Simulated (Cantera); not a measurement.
Feed: 1 mol CHF3, 0.085 mol HCl, held at 3075 °C and 750 Torr.

These are equilibrium values from Cantera (NASA tables, ideal gas, pure condensed phases), not measurements of a reactor. Gases not in the tables: C2F6 and larger saturated fluorocarbons. The numbers say what is thermodynamically allowed, not how fast it happens.

```
species             before    after
----------------  --------  -------
HF                   0.397    0.646
CF4               0.000349    0.275
Cl                  0.0307   0.0404
F                    0.336  0.00374
CF                  0.0738  3.80e-5
CF2                  0.146   0.0218
C3                 0.00853  1.39e-9
C                 0.000981    <1e-9
C2                0.000929    <1e-9
C5                0.000401    <1e-9
C2H                8.96e-5    <1e-9
C4                 7.07e-5    <1e-9
C(graphite), mol     0.313    0.500
```
Gas species are given as mole fractions.

Problem. What was changed between the two runs?
(A) temperature from 3075 °C to 2150 °C
(B) temperature from 3075 °C to 1900 °C
(C) pressure from 750 Torr to 0.150 Torr
(D) CHF3 replaced by C2F6

Solution. B, temperature from 3075 °C to 1900 °C
